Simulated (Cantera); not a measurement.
Source: NASA polynomial tables (part measured, part estimated), evaluated in Cantera. Values are per mole of reaction as written; species without (g) are pure solids or liquids, kept so even where they would boil at 1 bar. TiC: taken at fixed stoichiometry.

Between 300 and 998 K, where is each reaction favourable under standard conditions?
- 3 H(g) + 3 TiCl₃ + CHCl₃(g) = CH₄(g) + 3 TiCl₄(g)
- 2 CH₂Cl₂(g) + 7 TiCl₂ = 6 TiCl₃(g) + CH₄(g) + TiC


- 3 H(g) + 3 TiCl₃ + CHCl₃(g) = CH₄(g) + 3 TiCl₄(g): ΔG° is -808 kJ at 300 K and -896 kJ at 998 K; it stays negative (K > 1). ΔH° is -811 kJ and ΔS° 85 J/K at 998 K.
- 2 CH₂Cl₂(g) + 7 TiCl₂ = 6 TiCl₃(g) + CH₄(g) + TiC: ΔG° is 17 kJ at 300 K and -608 kJ at 998 K; it changes sign between 300 and 873 K. ΔH° is 233 kJ and ΔS° 844 J/K at 998 K.
